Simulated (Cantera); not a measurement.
Source: NASA polynomial tables (part measured, part estimated), evaluated in Cantera. Values are per mole of reaction as written; species without (g) are pure solids or liquids, kept so even where they would boil at 1 bar.

2 BN + 8 H(g) + Cl₂(g) ⇌ 2 NH₄Cl + 2 B

```json
[
 {"T (K)": "500", "ΔH° (kJ)": "-1869.1", "ΔS° (J/K)": "-966.3", "ΔG° (kJ)": "-1385.9", "log10 K": "144.78"},
 {"T (K)": "525", "ΔH° (kJ)": "-1870.2", "ΔS° (J/K)": "-968.5", "ΔG° (kJ)": "-1361.8", "log10 K": "135.48"},
 {"T (K)": "550", "ΔH° (kJ)": "___", "ΔS° (J/K)": "___", "ΔG° (kJ)": "___", "log10 K": "___"},
 {"T (K)": "575", "ΔH° (kJ)": "-1872.1", "ΔS° (J/K)": "-971.9", "ΔG° (kJ)": "-1313.2", "log10 K": "119.30"},
 {"T (K)": "600", "ΔH° (kJ)": "-1872.8", "ΔS° (J/K)": "-973.2", "ΔG° (kJ)": "-1288.9", "log10 K": "112.21"},
 {"T (K)": "625", "ΔH° (kJ)": "___", "ΔS° (J/K)": "___", "ΔG° (kJ)": "___", "log10 K": "___"},
 {"T (K)": "650", "ΔH° (kJ)": "-1874.0", "ΔS° (J/K)": "-975.1", "ΔG° (kJ)": "-1240.2", "log10 K": "99.66"}
]
```

Task: What belongs in the gaps?

Result: 
- 550, ΔH° (kJ): -1871.2
- 550, ΔS° (J/K): -970.3
- 550, ΔG° (kJ): -1337.5
- 550, log10 K: 127.02
- 625, ΔH° (kJ): -1873.5
- 625, ΔS° (J/K): -974.3
- 625, ΔG° (kJ): -1264.6
- 625, log10 K: 105.69
